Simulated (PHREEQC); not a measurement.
PHREEQC input (ion-association model, phreeqc.dat):

```
SOLUTION 1
  temp 25
  units mg/kgw
  pH 3.66
  pe 9.3
  Na 2310
  K 357
  Ca 571
  Mg 29.3
  Cl 1080
  S(6) 5360 as SO4
  Al 38.7
END
```

Output (species under 1e-08 mol/kgw left out):

```
Initial solution 1.

-----------------------------Solution composition------------------------------

	Elements           Molality       Moles

	Al                1.434e-03   1.434e-03
	Ca                1.425e-02   1.425e-02
	Cl                3.046e-02   3.046e-02
	K                 9.130e-03   9.130e-03
	Mg                1.205e-03   1.205e-03
	Na                1.005e-01   1.005e-01
	S(6)              5.580e-02   5.580e-02

----------------------------Description of solution----------------------------

                                       pH  =   3.660
                                       pe  =   9.300
    Specific Conductance (µS/cm,  25°C)  = 11194
                        Density (g/cm³)  =   1.00553
                               Volume (L)  =   1.00419
                        Activity of water  =   0.997
                 Ionic strength (mol/kgw)  =   1.703e-01
                       Mass of water (kg)  =   1.000e+00
                 Total alkalinity (eq/kg)  =  -6.361e-04
                       Temperature (°C)  =  25.00
                  Electrical balance (eq)  =   3.397e-03
 Percent error, 100*(Cat-|An|)/(Cat+|An|)  =   1.41
                               Iterations  =   9
                                  Total H  = 1.110131e+02
                                  Total O  = 5.572940e+01

----------------------------Distribution of species----------------------------

                                               Log       Log       Log    mole V
   Species          Molality    Activity  Molality  Activity     Gamma  cm³/mol

   H+              2.722e-04   2.188e-04    -3.565    -3.660    -0.095      0.00
   H2O             5.551e+01   9.966e-01     1.744    -0.001     0.000     18.07
Al            1.434e-03
   AlSO4+          9.358e-04   6.925e-04    -3.029    -3.160    -0.131     (0)
   Al(SO4)2-       3.717e-04   2.751e-04    -3.430    -3.561    -0.131     (0)
   Al+3            1.244e-04   1.744e-05    -3.905    -4.759    -0.853    -40.89
   AlOH+2          2.416e-06   7.889e-07    -5.617    -6.103    -0.486    -26.97
   AlHSO4+2        4.168e-08   1.343e-08    -7.380    -7.872    -0.492     (0)
   Al(OH)2+        3.726e-08   2.817e-08    -7.429    -7.550    -0.122     (0)
Ca            1.425e-02
   Ca+2            8.269e-03   2.778e-03    -2.083    -2.556    -0.474    -17.27
   CaSO4           5.966e-03   6.205e-03    -2.224    -2.207     0.017      7.50
   CaHSO4+         1.184e-05   8.923e-06    -4.927    -5.050    -0.123     (0)
Cl            3.046e-02
   Cl-             3.046e-02   2.216e-02    -1.516    -1.654    -0.138     18.43
K             9.130e-03
   K+              8.418e-03   6.096e-03    -2.075    -2.215    -0.140      9.32
   KSO4-           7.117e-04   5.380e-04    -3.148    -3.269    -0.122     34.46
Mg            1.205e-03
   MgSO4           6.051e-04   6.294e-04    -3.218    -3.201     0.017      5.84
   Mg+2            6.000e-04   2.137e-04    -3.222    -3.670    -0.448    -20.97
Na            1.005e-01
   Na+             9.453e-02   7.145e-02    -1.024    -1.146    -0.122     -0.97
   NaSO4-          5.950e-03   4.498e-03    -2.225    -2.347    -0.122     17.23
S(6)          5.580e-02
   SO4-2           4.052e-02   1.256e-02    -1.392    -1.901    -0.509     15.95
   CaSO4           5.966e-03   6.205e-03    -2.224    -2.207     0.017      7.50
   NaSO4-          5.950e-03   4.498e-03    -2.225    -2.347    -0.122     17.23
   AlSO4+          9.358e-04   6.925e-04    -3.029    -3.160    -0.131     (0)
   KSO4-           7.117e-04   5.380e-04    -3.148    -3.269    -0.122     34.46
   MgSO4           6.051e-04   6.294e-04    -3.218    -3.201     0.017      5.84
   Al(SO4)2-       3.717e-04   2.751e-04    -3.430    -3.561    -0.131     (0)
   HSO4-           3.546e-04   2.672e-04    -3.450    -3.573    -0.123     40.62
   CaHSO4+         1.184e-05   8.923e-06    -4.927    -5.050    -0.123     (0)
   AlHSO4+2        4.168e-08   1.343e-08    -7.380    -7.872    -0.492     (0)

------------------------------Saturation indices-------------------------------

  Phase               SI** log IAP   log K(298 K,   1 atm)

  Al(OH)3(a)       -4.58      6.22   10.80  Al(OH)3
  Alunite           3.06      1.66   -1.40  KAl3(SO4)2(OH)6
  Gibbsite         -1.89      6.22    8.11  Al(OH)3
  Gypsum            0.12     -4.46   -4.58  CaSO4:2H2O
  H2(g)           -25.97    -29.07   -3.10  H2
  H2O(g)           -1.50     -0.00    1.50  H2O
  Halite           -4.37     -2.80    1.57  NaCl
  O2(g)           -31.35    -34.24   -2.89  O2
  Sylvite          -4.77     -3.87    0.90  KCl

**For a gas, SI = log10(fugacity). Fugacity = pressure * phi / 1 atm.
  For ideal gases, phi = 1.
```

No solid was allowed to form. Saturation is exceeded, for instance for Gypsum; the values hold only as long as no solid forms. Rows of some solids may be left out of the saturation table.
